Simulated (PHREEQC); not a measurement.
**Acid mine or pickling water**

Model water analysis in mg/L, 25 °C, pH 4.02, pe 11.8: Na 160; K 46.8; Ca 79.8; Mg 103; Cl 222; S(6) as SO4 699; Ba 0.469; Mn(2) 1.46.

Valence states are taken as typed.

All values are PHREEQC results (ion-association model, phreeqc.dat), not measurements.

Precipitation was switched off in this run.

Task: Estimate the ionic strength.

Result: ionic strength 0.0276 mol/kgw.

Task: In which forms is K present?

Result: K+ 98 %, KSO4- 2.0 % of the K.

Examples of supersaturated solids here: Barite. Others may be too.
